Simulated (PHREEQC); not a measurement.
PHREEQC input (ion-association model, wateq4f.dat):

```
SOLUTION_SPECIES
  PO4-3 + 3H+ = H3PO4  # constants of phreeqc.dat
    -log_k 21.721
    -delta_h -10.1 kJ
SOLUTION 1
  temp 25
  units mol/kgw
  pH 7 charge
  P 0.004
  Na 0.0051
  F 0.0011
  Cl 3.3e-05
  K 3.3e-05
END
```

Output:

```
Initial solution 1.

-----------------------------Solution composition------------------------------

	Elements           Molality       Moles

	Cl                3.300e-05   3.300e-05
	F                 1.100e-03   1.100e-03
	K                 3.300e-05   3.300e-05
	Na                5.100e-03   5.100e-03
	P                 4.000e-03   4.000e-03

----------------------------Description of solution----------------------------

                                       pH  =   5.001      Charge balance
                                       pe  =   4.000
                        Activity of water  =   1.000
                 Ionic strength (mol/kgw)  =   5.172e-03
                       Mass of water (kg)  =   1.000e+00
                 Total alkalinity (eq/kg)  =  -2.770e-11
                       Temperature (°C)  =  25.00
                  Electrical balance (eq)  =   5.050e-11
 Percent error, 100*(Cat-|An|)/(Cat+|An|)  =   0.00
                               Iterations  =   8
                                  Total H  = 1.110204e+02
                                  Total O  = 5.552222e+01

----------------------------Distribution of species----------------------------

                                               Log       Log       Log    mole V
   Species          Molality    Activity  Molality  Activity     Gamma  cm³/mol

   H+              1.071e-05   9.988e-06    -4.970    -5.001    -0.030      0.00
   OH-             1.083e-09   1.002e-09    -8.965    -8.999    -0.034     (0)
   H2O             5.551e+01   9.998e-01     1.744    -0.000     0.000     18.07
Cl            3.300e-05
   Cl-             3.300e-05   3.053e-05    -4.481    -4.515    -0.034     (0)
F             1.100e-03
   F-              1.082e-03   1.001e-03    -2.966    -3.000    -0.034     (0)
   HF              1.498e-05   1.499e-05    -4.825    -4.824     0.001     (0)
   NaF             2.717e-06   2.720e-06    -5.566    -5.565     0.001     (0)
   HF2-            6.226e-08   5.759e-08    -7.206    -7.240    -0.034     (0)
   H2F2            5.852e-10   5.859e-10    -9.233    -9.232     0.001     (0)
H(0)          1.411e-21
   H2              7.055e-22   7.063e-22   -21.152   -21.151     0.001     (0)
K             3.300e-05
   K+              3.300e-05   3.053e-05    -4.482    -4.515    -0.034     (0)
   KHPO4-          1.466e-09   1.361e-09    -8.834    -8.866    -0.033     (0)
Na            5.100e-03
   Na+             5.097e-03   4.723e-03    -2.293    -2.326    -0.033     (0)
   NaF             2.717e-06   2.720e-06    -5.566    -5.565     0.001     (0)
   NaHPO4-         2.269e-07   2.105e-07    -6.644    -6.677    -0.033     (0)
O(0)          0.000e+00
   O2              0.000e+00   0.000e+00   -50.079   -50.078     0.001     (0)
P             4.000e-03
   H2PO4-          3.963e-03   3.677e-03    -2.402    -2.434    -0.033     (0)
   HPO4-2          3.092e-05   2.286e-05    -4.510    -4.641    -0.131     (0)
   H3PO4           5.402e-06   5.408e-06    -5.267    -5.267     0.001     (0)
   NaHPO4-         2.269e-07   2.105e-07    -6.644    -6.677    -0.033     (0)
   KHPO4-          1.466e-09   1.361e-09    -8.834    -8.866    -0.033     (0)
   PO4-3           2.036e-12   1.032e-12   -11.691   -11.986    -0.295     (0)

------------------------------Saturation indices-------------------------------

  Phase               SI** log IAP   log K(298 K,   1 atm)

  H2(g)           -18.00    -21.15   -3.15  H2
  H2O(g)           -1.51     -0.00    1.51  H2O
  Halite           -8.42     -6.84    1.58  NaCl
  O2(g)           -47.19    -50.08   -2.89  O2

**For a gas, SI = log10(fugacity). Fugacity = pressure * phi / 1 atm.
  For ideal gases, phi = 1.
```

Precipitation was switched off in this run. Species that the database lacks are ignored. H3PO4, which wateq4f.dat lacks, is added to it with the constant of phreeqc.dat. Rows of some solids may be left out of the saturation table. The pe isn't typed and stays at its default of 4, so the indices of metals, sulfur and redox gases mean little.
